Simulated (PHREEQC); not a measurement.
PHREEQC input (ion-association model, phreeqc.dat):

```
SOLUTION 1
  temp 85
  units mmol/kgw
  pH 7 charge
  Cl 16.1
  Mg 5.2
  C(4) 0.37
  Na 5.7
END
```

Output:

```
Initial solution 1.

-----------------------------Solution composition------------------------------

	Elements           Molality       Moles

	C(4)              3.700e-04   3.700e-04
	Cl                1.610e-02   1.610e-02
	Mg                5.200e-03   5.200e-03
	Na                5.700e-03   5.700e-03

----------------------------Description of solution----------------------------

                                       pH  =   4.884      Charge balance
                                       pe  =   4.000
    Specific Conductance (µS/cm,  85°C)  = 4812
                        Density (g/cm³)  =   0.96927
                               Volume (L)  =   1.03258
                        Activity of water  =   1.000
                 Ionic strength (mol/kgw)  =   2.131e-02
                       Mass of water (kg)  =   1.000e+00
                 Total alkalinity (eq/kg)  =  -1.429e-18
                       Total CO2 (mol/kg)  =   3.700e-04
                       Temperature (°C)  =  85.00
                  Electrical balance (eq)  =   4.225e-17
 Percent error, 100*(Cat-|An|)/(Cat+|An|)  =   0.00
                               Iterations  =   8
                                  Total H  = 1.110125e+02
                                  Total O  = 5.550697e+01

----------------------------Distribution of species----------------------------

                                               Log       Log       Log    mole V
   Species          Molality    Activity  Molality  Activity     Gamma  cm³/mol

   H+              1.495e-05   1.307e-05    -4.825    -4.884    -0.058      0.00
   OH-             2.891e-08   2.450e-08    -7.539    -7.611    -0.072     -4.70
   H2O             5.551e+01   9.995e-01     1.744    -0.000     0.000     18.60
C(4)          3.700e-04
   CO2             3.551e-04   3.569e-04    -3.450    -3.447     0.002     37.74
   HCO3-           1.399e-05   1.200e-05    -4.854    -4.921    -0.067     25.58
   MgHCO3+         8.186e-07   6.961e-07    -6.087    -6.157    -0.070      5.87
   NaHCO3          2.464e-08   2.476e-08    -7.608    -7.606     0.002      1.80
   (CO2)2          9.533e-09   9.580e-09    -8.021    -8.019     0.002     75.48
   MgCO3           4.643e-10   4.666e-10    -9.333    -9.331     0.002    -17.08
   CO3-2           1.260e-10   6.826e-11    -9.900   -10.166    -0.266     -9.49
   NaCO3-          9.029e-11   7.686e-11   -10.044   -10.114    -0.070     -1.07
Cl            1.610e-02
   Cl-             1.610e-02   1.367e-02    -1.793    -1.864    -0.071     17.29
H(0)          1.463e-21
   H2              7.314e-22   7.350e-22   -21.136   -21.134     0.002     28.57
Mg            5.200e-03
   Mg+2            5.199e-03   2.850e-03    -2.284    -2.545    -0.261    -23.83
   MgHCO3+         8.186e-07   6.961e-07    -6.087    -6.157    -0.070      5.87
   MgOH+           8.341e-08   7.200e-08    -7.079    -7.143    -0.064     (0)
   MgCO3           4.643e-10   4.666e-10    -9.333    -9.331     0.002    -17.08
Na            5.700e-03
   Na+             5.700e-03   4.869e-03    -2.244    -2.313    -0.068      0.32
   NaHCO3          2.464e-08   2.476e-08    -7.608    -7.606     0.002      1.80
   NaCO3-          9.029e-11   7.686e-11   -10.044   -10.114    -0.070     -1.07
   NaOH            1.187e-20   1.193e-20   -19.926   -19.923     0.002     (0)
O(0)          2.020e-34
   O2              1.010e-34   1.015e-34   -33.996   -33.993     0.002     33.36

------------------------------Saturation indices-------------------------------

  Phase               SI** log IAP   log K(358 K,   1 atm)

  CO2(g)           -1.53     -3.45   -1.92  CO2
  H2(g)           -18.01    -21.13   -3.12  H2
  H2O(g)           -0.25     -0.00    0.25  H2O
  Halite           -5.79     -4.18    1.61  NaCl
  O2(g)           -30.88    -33.99   -3.11  O2

**For a gas, SI = log10(fugacity). Fugacity = pressure * phi / 1 atm.
  For ideal gases, phi = 1.
```

This is a speciation only: nothing precipitates in the calculation. Species that the database lacks are ignored. Constants without temperature data keep their 25 °C values here. Rows of some solids may be left out of the saturation table. The pe isn't typed and stays at its default of 4, so the indices of metals, sulfur and redox gases mean little. Solids whose constants lack an enthalpy keep their 25 °C log K in the table.
